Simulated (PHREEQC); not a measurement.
PHREEQC input (ion-association model, wateq4f.dat):

```
SOLUTION 1
  temp 25
  units mmol/kgw
  pH 7 charge
  F 42
  S(6) 0.067
  Mn(2) 0.067
END
```

Output (species under 1e-10 mol/kgw left out):

```
Initial solution 1.

-----------------------------Solution composition------------------------------

	Elements           Molality       Moles

	F                 4.200e-02   4.200e-02
	Mn(2)             6.700e-05   6.700e-05
	S(6)              6.700e-05   6.700e-05

----------------------------Description of solution----------------------------

                                       pH  =   2.315      Charge balance
                                       pe  =   4.000
                        Activity of water  =   0.999
                 Ionic strength (mol/kgw)  =   5.442e-03
                       Mass of water (kg)  =   1.000e+00
                 Total alkalinity (eq/kg)  =  -4.200e-02
                       Temperature (°C)  =  25.00
                  Electrical balance (eq)  =  -1.743e-13
 Percent error, 100*(Cat-|An|)/(Cat+|An|)  =  -0.00
                               Iterations  =   8
                                  Total H  = 1.110544e+02
                                  Total O  = 5.550648e+01

----------------------------Distribution of species----------------------------

                                               Log       Log       Log    mole V
   Species          Molality    Activity  Molality  Activity     Gamma  cm³/mol

   H+              5.197e-03   4.840e-03    -2.284    -2.315    -0.031      0.00
   H2O             5.551e+01   9.992e-01     1.744    -0.000     0.000     18.07
F             4.200e-02
   HF              3.116e-02   3.120e-02    -1.506    -1.506     0.001     (0)
   F-              4.656e-03   4.298e-03    -2.332    -2.367    -0.035     (0)
   H2F2            2.534e-03   2.537e-03    -2.596    -2.596     0.001     (0)
   HF2-            5.574e-04   5.146e-04    -3.254    -3.289    -0.035     (0)
   MnF+            1.547e-06   1.432e-06    -5.811    -5.844    -0.034     (0)
Mn(2)         6.700e-05
   Mn+2            6.515e-05   4.814e-05    -4.186    -4.317    -0.131     (0)
   MnF+            1.547e-06   1.432e-06    -5.811    -5.844    -0.034     (0)
   MnSO4           3.047e-07   3.051e-07    -6.516    -6.516     0.001     (0)
S(6)          6.700e-05
   SO4-2           4.857e-05   3.563e-05    -4.314    -4.448    -0.134     (0)
   HSO4-           1.813e-05   1.677e-05    -4.742    -4.776    -0.034     (0)
   MnSO4           3.047e-07   3.051e-07    -6.516    -6.516     0.001     (0)

------------------------------Saturation indices-------------------------------

  Phase               SI** log IAP   log K(298 K,   1 atm)

  Birnessite      -30.66     12.94   43.60  MnO2
  H2(g)           -12.63    -15.78   -3.15  H2
  H2O(g)           -1.51     -0.00    1.51  H2O
  Hausmannite     -47.46     13.57   61.03  Mn3O4
  Manganite       -18.71      6.63   25.34  MnOOH
  MnSO4           -11.43     -8.77    2.67  MnSO4
  Nsutite         -29.62     12.94   42.56  MnO2
  O2(g)           -57.93    -60.82   -2.89  O2
  Pyrochroite     -14.89      0.31   15.20  Mn(OH)2
  Pyrolusite      -28.44     12.94   41.38  MnO2

**For a gas, SI = log10(fugacity). Fugacity = pressure * phi / 1 atm.
  For ideal gases, phi = 1.
```

No solid was allowed to form. wateq4f.dat counts part of the HF as a dimer, H2F2, which phreeqc.dat doesn't know; its constant is uncertain. Rows of some solids may be left out of the saturation table. The pe isn't typed and stays at its default of 4, so the indices of metals, sulfur and redox gases mean little.
